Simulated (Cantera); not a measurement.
Predominance diagram of Mg at 977 °C against the partial pressures of O2 and Cl2 (log10, bar). Source: NASA polynomial tables (part measured, part estimated), evaluated in Cantera. Candidates: Mg(l), MgCl2(l), MgO(s). Only these pure phases compete in this equilibrium. Not in the tables: oxide halides.

### Question
Which phase is stable at these pairs, and which metal-bearing vapour leads over it? (1, 0); (-14.4, -11.2); (-12.2, -15); (-14.4, 0); (-14.4, -3.8); (-23.2, -5.6); (1, -1.9)

### Answer
| log p(O2) | log p(Cl2) | phase | chief vapour | log p (bar) |
|---|---|---|---|---|
| 1 | 0 | MgO(s) | MgCl2 | -2.6 |
| -14.4 | -11.2 | MgO(s) | MgCl2 | -6.1 |
| -12.2 | -15 | MgO(s) | MgCl2 | -11.0 |
| -14.4 | 0 | MgCl2(l) | MgCl2 | -1.7 |
| -14.4 | -3.8 | MgCl2(l) | MgCl2 | -1.7 |
| -23.2 | -5.6 | MgCl2(l) | MgCl2 | -1.7 |
| 1 | -1.9 | MgO(s) | MgCl2 | -4.5 |
